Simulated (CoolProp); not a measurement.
Computed with CoolProp (reference Helmholtz-energy equation of state, Akasaka 2012).

Question: Give the vapour pressure (MPa), liquid density (kg/m³), vapour density (kg/m³), enthalpy of vaporisation (kJ/kg) of saturated CF3OCH3 (HFE-143m) at 5.75 °C.

Answer: 
| T (°C) | p (MPa) | liquid density (kg/m³) | vapour density (kg/m³) | enthalpy of vaporisation (kJ/kg) |
|---|---|---|---|---|
| 5.75 | 0.313 | 1150 | 15.1 | 194 |
